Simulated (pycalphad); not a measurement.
CALPHAD calculation (pycalphad, COST 507 light-alloy database (1999)), 1 atm. These are 1990s assessments: newer ones move some temperatures and phases. Phase fractions are per mole of atoms.

Task: Give the equilibrium state of Al-3.95Si-1.25C (at.%) at 477 °C.

Result: 
```
T = 750.00 K, P = 101325 Pa, N = 1 mol of atoms
G = -27768 J/mol, H = 11482 J/mol, S = 52.33 J/(mol K)  (SER reference)
chemical potentials (J/mol): Al -27511, Si -19438, C -73590
phase             fraction      x(Al)      x(Si)       x(C)
FCC_A1              0.9412     0.9939     0.0061   1.19e-13
DIAMOND_A4          0.0307   1.06e-07     1.0000   3.48e-12
AL4SIC4             0.0281     0.4444     0.1111     0.4444
```

Task: Give the equilibrium state of Al-3.95Si-1.25C (at.%) at 1327 °C.

Result: 
```
T = 1600.00 K, P = 101325 Pa, N = 1 mol of atoms
G = -92827 J/mol, H = 49497 J/mol, S = 88.95 J/(mol K)  (SER reference)
chemical potentials (J/mol): Al -92246, Si -114768, C -67578
phase             fraction      x(Al)      x(Si)       x(C)
LIQUID              0.9717     0.9590     0.0406   0.000402
AL4C3               0.0283     0.5696     0.0018     0.4286
```

Database names, with the compositions (at.%) that they take in these runs: AL4C3: Al 57 C 43; AL4SIC4: Al 44 C 44 Si 11. FCC_A1 is fcc; DIAMOND_A4 is diamond (Si).
